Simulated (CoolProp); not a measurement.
R1234yf at 265.9 K and 11.7 MPa flows at 0.43 m/s in a round tube of 25 mm bore and 0.25 µm roughness, fully developed (64/Re and Nu = 3.66 if laminar; Colebrook and Gnielinski if turbulent). Each further row changes one setting.

Model: reference Helmholtz-energy equation of state, Lemmon 2022, in CoolProp.

```
case               Reynolds number  Darcy friction factor  pressure drop (Pa/m)  heat-transfer coefficient (W/(m² K))  mass flow (kg/h)
-----------------  ---------------  ---------------------  --------------------  ------------------------------------  ----------------
as stated                    50600                 0.0209                  95.7                                   840               942
velocity 0.86 m/s           101000                 0.0180                   330                                  1520              1880
diameter 50 mm              101000                 0.0180                  41.2                                   758              3770
```

Viscosity comes from a separate model (Bell 2016), an estimate that may be off by 10 % or more. Thermal conductivity comes from a separate model (Perkins 2011).
